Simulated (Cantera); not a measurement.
Input: 1 mol TiCl₄, 0.76 mol NH₃, 96 mol H₂, at 2125 K and 10000 Pa.

Method: chemical equilibrium by Gibbs-energy minimisation in Cantera with the NASA 1993 tables (ideal gas, pure condensed phases). Candidate condensed phases: NH₄Cl, Ti, TiCl₂, TiCl₃, TiCl₄, TiN; 17 gas species. The tables' values for TiCl₂ are old estimates; treat these amounts as uncertain. TiN: taken at fixed stoichiometry. Rates play no part.

Base state: H₂ 0.951, HCl 0.0336, H 0.0112, TiCl₂ 0.00239, TiCl 0.000403, N₂ 0.000388, TiCl₃ 0.000360, Cl 0.000290 (mole fractions); condensed: TiN(s).

**Question.** What changes in the equilibrium state with this change: 0.46 mol H₂O added?

**Answer.** 
| species | before | after |
|---|---|---|
| H₂ | 0.951 | 0.949 |
| HCl | 0.0336 | 0.0362 |
| H | 0.0112 | 0.0112 |
| N₂ | 0.000388 | 0.00188 |
| TiCl₂ | 0.00239 | 0.00126 |
| H₂O | 0 | 0.000108 |
| TiO | 0 | 4.39e-5 |
| TiN(s), mol | 0.683 | 0.382 |
| TiO(l), mol | 0 | 0.444 |
Mutual solubility and eutectic melting of coexisting phases are not modelled. TiN, TiO: taken at fixed stoichiometry. Condensed phases not in the tables: solid solutions among these carbides, nitrides and lower oxides. Further candidate phases: H₂O, TiO, TiO₂, Ti₂O₃, Ti₃O₅, Ti₄O₇.
